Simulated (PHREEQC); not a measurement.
PHREEQC input (ion-association model, phreeqc.dat):

```
SOLUTION 1
  temp 25
  units mg/L
  pH 2.72
  pe 8.6
  Na 153
  K 46
  Ca 207
  Mg 5.33
  Cl 34.7
  S(6) 1080 as SO4
  Ba 2.75
  Fe(3) 47.4
END
```

Output (species under 1e-10 mol/kgw left out):

```
Initial solution 1.

-----------------------------Solution composition------------------------------

	Elements           Molality       Moles

	Ba                2.005e-05   2.005e-05
	Ca                5.173e-03   5.173e-03
	Cl                9.803e-04   9.803e-04
	Fe(3)             8.501e-04   8.501e-04
	K                 1.178e-03   1.178e-03
	Mg                2.196e-04   2.196e-04
	Na                6.666e-03   6.666e-03
	S(6)              1.126e-02   1.126e-02

----------------------------Description of solution----------------------------

                                       pH  =   2.720
                                       pe  =   8.600
    Specific Conductance (µS/cm,  25°C)  = 2528
                        Density (g/cm³)  =   0.99850
                               Volume (L)  =   1.00309
                        Activity of water  =   1.000
                 Ionic strength (mol/kgw)  =   3.008e-02
                       Mass of water (kg)  =   1.000e+00
                 Total alkalinity (eq/kg)  =  -4.716e-03
                       Temperature (°C)  =  25.00
                  Electrical balance (eq)  =   7.337e-04
 Percent error, 100*(Cat-|An|)/(Cat+|An|)  =   2.02
                               Iterations  =  11
                                  Total H  = 1.110156e+02
                                  Total O  = 5.555135e+01

----------------------------Distribution of species----------------------------

                                               Log       Log       Log    mole V
   Species          Molality    Activity  Molality  Activity     Gamma  cm³/mol

   H+              2.180e-03   1.905e-03    -2.662    -2.720    -0.058      0.00
   H2O             5.551e+01   9.996e-01     1.744    -0.000     0.000     18.07
Ba            2.005e-05
   BaSO4           1.039e-05   1.046e-05    -4.983    -4.980     0.003     (0)
   Ba+2            9.664e-06   5.030e-06    -5.015    -5.298    -0.284    -12.33
Ca            5.173e-03
   Ca+2            3.697e-03   1.984e-03    -2.432    -2.703    -0.270    -17.73
   CaSO4           1.454e-03   1.464e-03    -2.837    -2.834     0.003      7.50
   CaHSO4+         2.158e-05   1.834e-05    -4.666    -4.737    -0.071     (0)
Cl            9.803e-04
   Cl-             9.797e-04   8.285e-04    -3.009    -3.082    -0.073     18.21
   FeCl+2          5.794e-07   3.073e-07    -6.237    -6.512    -0.275     (0)
   FeCl2+          1.333e-09   1.137e-09    -8.875    -8.944    -0.069     (0)
Fe(3)         8.501e-04
   FeSO4+          6.549e-04   5.589e-04    -3.184    -3.253    -0.069     (0)
   FeOH+2          7.843e-05   4.160e-05    -4.106    -4.381    -0.275     (0)
   Fe(SO4)2-       5.973e-05   5.074e-05    -4.224    -4.295    -0.071     (0)
   Fe+3            4.126e-05   1.228e-05    -4.384    -4.911    -0.526     (0)
   Fe(OH)2+        8.444e-06   7.226e-06    -5.073    -5.141    -0.068     (0)
   FeHSO4+2        5.473e-06   2.852e-06    -5.262    -5.545    -0.283     (0)
   Fe2(OH)2+4      6.319e-07   4.658e-08    -6.199    -7.332    -1.132     (0)
   FeCl+2          5.794e-07   3.073e-07    -6.237    -6.512    -0.275     (0)
   Fe3(OH)4+5      4.136e-09   7.032e-11    -8.383   -10.153    -1.769     (0)
   FeCl2+          1.333e-09   1.137e-09    -8.875    -8.944    -0.069     (0)
   Fe(OH)3         4.850e-10   4.883e-10    -9.314    -9.311     0.003     (0)
K             1.178e-03
   K+              1.145e-03   9.674e-04    -2.941    -3.014    -0.073      9.13
   KSO4-           3.296e-05   2.821e-05    -4.482    -4.550    -0.068     34.24
Mg            2.196e-04
   Mg+2            1.438e-04   7.842e-05    -3.842    -4.106    -0.263    -21.43
   MgSO4           7.576e-05   7.629e-05    -4.121    -4.118     0.003      5.84
Na            6.666e-03
   Na+             6.530e-03   5.567e-03    -2.185    -2.254    -0.069     -1.28
   NaSO4-          1.353e-04   1.158e-04    -3.869    -3.936    -0.068     14.99
S(6)          1.126e-02
   SO4-2           7.846e-03   4.150e-03    -2.105    -2.382    -0.277     15.05
   CaSO4           1.454e-03   1.464e-03    -2.837    -2.834     0.003      7.50
   HSO4-           9.049e-04   7.688e-04    -3.043    -3.114    -0.071     40.41
   FeSO4+          6.549e-04   5.589e-04    -3.184    -3.253    -0.069     (0)
   NaSO4-          1.353e-04   1.158e-04    -3.869    -3.936    -0.068     14.99
   MgSO4           7.576e-05   7.629e-05    -4.121    -4.118     0.003      5.84
   Fe(SO4)2-       5.973e-05   5.074e-05    -4.224    -4.295    -0.071     (0)
   KSO4-           3.296e-05   2.821e-05    -4.482    -4.550    -0.068     34.24
   CaHSO4+         2.158e-05   1.834e-05    -4.666    -4.737    -0.071     (0)
   BaSO4           1.039e-05   1.046e-05    -4.983    -4.980     0.003     (0)
   FeHSO4+2        5.473e-06   2.852e-06    -5.262    -5.545    -0.283     (0)

------------------------------Saturation indices-------------------------------

  Phase               SI** log IAP   log K(298 K,   1 atm)

  Barite            2.16     -7.68   -9.84  BaSO4
  Fe(OH)3(a)       -1.64      3.25    4.89  Fe(OH)3
  Goethite          4.25      3.25   -1.00  FeOOH
  Gypsum           -0.50     -5.08   -4.58  CaSO4:2H2O
  H2(g)           -22.69    -25.79   -3.10  H2
  H2O(g)           -1.50     -0.00    1.50  H2O
  Halite           -6.91     -5.34    1.57  NaCl
  Hematite         10.51      6.50   -4.01  Fe2O3
  Jarosite-K        3.02     -6.19   -9.21  KFe3(SO4)2(OH)6
  O2(g)           -37.91    -40.80   -2.89  O2
  Sylvite          -7.00     -6.10    0.90  KCl

**For a gas, SI = log10(fugacity). Fugacity = pressure * phi / 1 atm.
  For ideal gases, phi = 1.
```

This is a speciation only: nothing precipitates in the calculation. Examples of supersaturated solids here: Barite, Jarosite-K. Others may be too. Rows of some solids may be left out of the saturation table. The printed conductance leaves out ions that have no diffusion coefficient in the database.
